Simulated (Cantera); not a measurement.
Predominance diagram of Fe at 1127 °C against the partial pressures of O2 and S2 (log10, bar). Source: NASA polynomial tables (part measured, part estimated), evaluated in Cantera. Candidates: Fe(γ), FeO(s), FeS(s), Fe2O3(s), Fe3O4(s). Only these pure phases compete in this equilibrium. FeO, FeS: taken at fixed stoichiometry.

Question: Which phase is stable at these pairs, and which metal-bearing vapour leads over it? (-12.7, -0.4); (-17.9, -4); (-21.3, -2.6); (-21.3, -5.4); (-14.4, -5.4); (-14.4, -9); (-17.9, -5.4)

Answer: 
| log p(O2) | log p(S2) | phase | chief vapour | log p (bar) |
|---|---|---|---|---|
| -12.7 | -0.4 | FeS(s) | Fe | -10.4 |
| -17.9 | -4 | FeS(s) | Fe | -8.6 |
| -21.3 | -2.6 | FeS(s) | Fe | -9.3 |
| -21.3 | -5.4 | FeS(s) | Fe | -7.9 |
| -14.4 | -5.4 | FeS(s) | Fe | -7.9 |
| -14.4 | -9 | Fe(γ) | Fe | -7.8 |
| -17.9 | -5.4 | FeS(s) | Fe | -7.9 |
